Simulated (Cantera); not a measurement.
## Thermodynamics of halide evaporation, hydrolysis and transport, feed MgCl₂ + H₂

A closed system holds: 1 mol MgCl₂, a varied amount of H₂, equilibrated at 6.80e-6 bar.

These are equilibrium values from Cantera (NASA tables, ideal gas, pure condensed phases), not measurements of a reactor. Candidate condensed phases: Mg, MgCl₂; 10 gas species. Rates play no part.

Question: Map the stable condensed phases over T = 350, 400, 450, 500, 550, 600, 650, 700, 750, 800, 850, 900, 950, 1000 °C and n(H₂) in mol = 13, 22, 36, 61, 100, 170, 290, 490.

Answer: 
```
T in °C \ n(H₂) in mol
          13  22  36  61 100 170 290 490
   1000    A   A   A   A   A   A   A   A
    950    A   A   A   A   A   A   A   A
    900    A   A   A   A   A   A   A   A
    850    A   A   A   A   A   A   A   A
    800    A   A   A   A   A   A   A   A
    750    A   A   A   A   A   A   A   A
    700    A   A   A   A   A   A   A   A
    650    A   A   A   A   A   A   A   A
    600    A   A   A   A   A   A   A   A
    550    B   A   A   A   A   A   A   A
    500    B   B   B   B   B   A   A   A
    450    B   B   B   B   B   B   B   B
    400    B   B   B   B   B   B   B   B
    350    B   B   B   B   B   B   B   B
```
A: gas only; B: MgCl₂.
